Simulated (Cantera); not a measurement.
A closed system holds: 1 mol Cu, 5.4 mol NH₃, 43 mol CO, held at 1 atm.

Method: chemical equilibrium by Gibbs-energy minimisation in Cantera with the NASA 1993 tables (ideal gas, pure condensed phases). Candidate condensed phases: C, C₆H₆, C₇H₈, C₈H₁₈, Cu, CuO, Cu(OH)₂, Cu₂O, H₂O; 139 gas species. The numbers say what is thermodynamically allowed, not how fast it happens.

x: gas mole fraction; n: condensed amount in mol.

| T (°C) | x CO | x H₂ | x N₂ | x CO₂ | x H₂O | n C(graphite) | n Cu(s) | n Cu(l) |
|---|---|---|---|---|---|---|---|---|
| 1025 | 0.795 | 0.150 | 0.0504 | 0.00339 | 0.00112 | 0.231 | 1.000 | 0 |
| 1075 | 0.797 | 0.150 | 0.0503 | 0.00192 | 0.000706 | 0.132 | 1.000 | 0 |
| 1125 | 0.798 | 0.150 | 0.0502 | 0.00113 | 0.000460 | 0.0776 | 0 | 1.000 |
| 1175 | 0.798 | 0.150 | 0.0502 | 0.000691 | 0.000308 | 0.0461 | 0 | 1.000 |
| 1225 | 0.799 | 0.150 | 0.0502 | 0.000437 | 0.000212 | 0.0266 | 0 | 1.000 |
| 1275 | 0.799 | 0.150 | 0.0501 | ? | ? | ? | 0 | 0.999 |
| 1325 | 0.799 | 0.150 | 0.0501 | ? | ? | 0 | 0 | 0.998 |
| 1375 | 0.799 | 0.150 | 0.0501 | 0.000153 | 9.23e-5 | 0 | 0 | 0.996 |
| 1425 | 0.799 | 0.150 | 0.0501 | 0.000143 | 9.18e-5 | 0 | 0 | 0.992 |
| 1475 | 0.799 | 0.150 | 0.0501 | 0.000135 | 9.20e-5 | 0 | 0 | 0.984 |
| 1525 | 0.799 | 0.150 | 0.0501 | 0.000129 | 9.25e-5 | 0 | 0 | 0.972 |

**Question.** Some entries are withheld; supply them.

**Answer.** 
- 1325, x CO₂: 0.000191
- 1325, x H₂O: 0.000108
- 1275, x CO₂: 0.000285
- 1275, x H₂O: 0.000149
- 1275, n C(graphite): 0.0136
